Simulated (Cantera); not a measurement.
Stirred combustor or abatement burner

A perfectly stirred reactor is fed with 3.43 % C2H4, 11.6 % O2, 84.9 % N2, at 3530 Torr; it is adiabatic with a 675 K inlet, and is followed from long to short residence time, starting on the burning branch (τ in s: 0.086, 0.038, 0.017, 0.0074, 0.0033, 0.0015, 0.00064, 0.00029, 0.00013, 5.6e-05).

Detailed kinetics in Cantera: GRI-Mech 3.0 (53 species, 325 reactions). GRI-Mech 3.0 was tuned for natural gas; its chemistry of ethylene as a main component is partial and can be far from experiment.

```
τ (s)    T (K)    x C2H4    x O2    x C2H6    x C2H2    x CH2
-------  -----  --------  ------  --------  --------  -------
0.086     1921   2.34e-6  0.0135  2.23e-12   3.35e-6  2.05e-8
0.038     1917   4.12e-6  0.0136  6.78e-12   4.87e-6  4.40e-8
0.017     1911   6.98e-6  0.0139  1.97e-11   6.72e-6  9.25e-8
0.0074    1900   1.18e-5  0.0144  5.86e-11   9.14e-6  1.95e-7
0.0033    1885   1.93e-5  0.0152  1.69e-10   1.22e-5  3.89e-7
0.0015    1864   3.14e-5  0.0162  4.88e-10   1.62e-5  7.31e-7
0.00064   1833   5.39e-5  0.0178   1.62e-9   2.25e-5  1.36e-6
0.00029   1793   9.33e-5  0.0199   5.37e-9   3.20e-5  2.35e-6
0.00013   1738  0.000179  0.0231   2.17e-8   4.96e-5  4.04e-6
5.6e-5    1643  0.000480  0.0297   1.81e-7  0.000102  7.66e-6
```
x: mole fraction; the columns are a selection and need not sum to one.
